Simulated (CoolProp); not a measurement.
A single-stage vapour-compression cycle with the fluid: evaporating at 324.15 K (dew point), condensing at 374.15 K (bubble point), superheat 5 K, subcooling 0 K, compressor efficiency 0.75, no pressure losses. The same conditions are run with several fluids, on thermodynamics alone (safety and materials aside).

Model: reference Helmholtz-energy equation of state of each fluid (c-C4F8 (RC318): Platzer 1990; ethanol: Schroeder 2014; the fluoroketone C6F12O (FK-5-1-12): McLinden 2015; R141b: Lemmon 2006; R1234ze(E): Thol 2016; chlorine: Thol 2021), in CoolProp. The equations of Platzer and Polt are older, rougher fits.

```tsv
fluid	cooling COP	pressure ratio	discharge temperature (K)	refrigerating effect (kJ/kg)	volumetric capacity (kJ/m³)
c-C4F8 (RC318)	___	3.15	374.2	30.1	1750
ethanol	___	7.52	436.0	___	396
the fluoroketone C6F12O (FK-5-1-12)	___	4.23	374.2	34.0	___
R141b	3.95	3.67	384.7	155	___
R1234ze(E)	2.42	3.02	384.0	___	3380
chlorine	3.61	2.67	439.1	172	7810
```

Complete the blanks.


- c-C4F8 (RC318), cooling COP: 1.98
- ethanol, cooling COP: 4.27
- ethanol, refrigerating effect (kJ/kg): 752
- the fluoroketone C6F12O (FK-5-1-12), cooling COP: 2.50
- the fluoroketone C6F12O (FK-5-1-12), volumetric capacity (kJ/m³): 455
- R141b, volumetric capacity (kJ/m³): 1330
- R1234ze(E), refrigerating effect (kJ/kg): 63.5

The compression ends wet for: c-C4F8 (RC318); the fluoroketone C6F12O (FK-5-1-12).
